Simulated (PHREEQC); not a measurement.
PHREEQC input (Pitzer model, pitzer.dat):

```
SOLUTION 1
  temp 25
  units mol/kgw
  pH 7 charge
  S(6) 0.18
  Na 0.36
END
```

Output (species under 1e-12 mol/kgw left out):

```
Initial solution 1.

-----------------------------Solution composition------------------------------

	Elements           Molality       Moles

	Na                3.600e-01   3.600e-01
	S(6)              1.800e-01   1.800e-01

----------------------------Description of solution----------------------------

                                       pH  =   7.282      Charge balance
                                       pe  =   4.000
    Specific Conductance (µS/cm,  25°C)  = 26932
                        Density (g/cm³)  =   1.01947
                               Volume (L)  =   1.00598
                        Activity of water  =   0.993
                 Ionic strength (mol/kgw)  =   5.400e-01
                       Mass of water (kg)  =   1.000e+00
                 Total alkalinity (eq/kg)  =   9.633e-16
                       Temperature (°C)  =  25.00
                  Electrical balance (eq)  =  -1.917e-11
 Percent error, 100*(Cat-|An|)/(Cat+|An|)  =  -0.00
                               Iterations  =   7
                         Gamma iterations  =   3
                      Osmotic coefficient  =   0.75380
                         Density of water  =   0.99704
                                  Total H  = 1.110124e+02
                                  Total O  = 5.622622e+01

----------------------------Distribution of species----------------------------

                                                    MacInnes  MacInnes
                                MacInnes       Log       Log       Log    mole V
   Species          Molality    Activity  Molality  Activity     Gamma  cm³/mol

   OH-             3.031e-07   1.924e-07    -6.518    -6.716    -0.197     -2.86
   H+              9.663e-08   5.223e-08    -7.015    -7.282    -0.267      0.00
   H2O             5.551e+01   9.927e-01     1.744    -0.003     0.000     18.07
Na            3.600e-01
   Na+             3.600e-01   2.170e-01    -0.444    -0.664    -0.220     -0.60
S(6)          1.800e-01
   SO4-2           1.800e-01   2.677e-02    -0.745    -1.572    -0.828     17.93
   HSO4-           2.065e-07   1.332e-07    -6.685    -6.875    -0.190     40.89

------------------------------Saturation indices-------------------------------

  Phase               SI** log IAP   log K(298 K,   1 atm)

  H2O(g)           -1.51     -0.00    1.50  H2O
  Mirabilite       -1.69     -2.93   -1.24  Na2SO4:10H2O
  Thenardite       -2.60     -2.90   -0.30  Na2SO4

**For a gas, SI = log10(fugacity). Fugacity = pressure * phi / 1 atm.
  For ideal gases, phi = 1.
```

No solid was allowed to form. Complexes and solids missing from the database can't appear. Rows of some solids may be left out of the saturation table. The pe isn't typed and stays at its default of 4, so the indices of metals, sulfur and redox gases mean little.
